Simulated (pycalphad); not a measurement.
Computed with pycalphad from the COST 507 light-alloy database (1999), at 1 atm. These are 1990s assessments: newer ones move some temperatures and phases. Amounts are mole fractions of atoms. Kinetics are ignored, which matters at the lower temperatures.

**Question.** Give the equilibrium state of Mg-17.02Si-3.155Cu (wt.%) at 350 K.

**Answer.** 
```
T = 350.00 K, P = 101325 Pa, N = 1 mol of atoms
G = -20743 J/mol, H = -9171 J/mol, S = 33.06 J/(mol K)  (SER reference)
chemical potentials (J/mol): Mg -11542, Si -69062, Cu -39675
phase             fraction      x(Mg)      x(Si)      x(Cu)
HCP_A3              0.5008     1.0000      1e-14   3.35e-08
MG2SI               0.4614     0.6667     0.3333       none
CUMG2               0.0378     0.6667       none     0.3333
```

**Question.** Give the equilibrium state of Mg-17.02Si-3.155Cu (wt.%) at 1050 K.

**Answer.** liquid, fraction 0.643, with 6.0 Si, 4.9 Cu wt.%; MG2SI, fraction 0.357, with 36.6 Si, no Cu wt.%.

Database names, with the compositions (at.%) that they take in these runs: MG2SI: Mg 67 Si 33; CUMG2: Mg 67 Cu 33. HCP_A3 is hcp. An entry "none" or "no" means that the model of the phase leaves that element out.
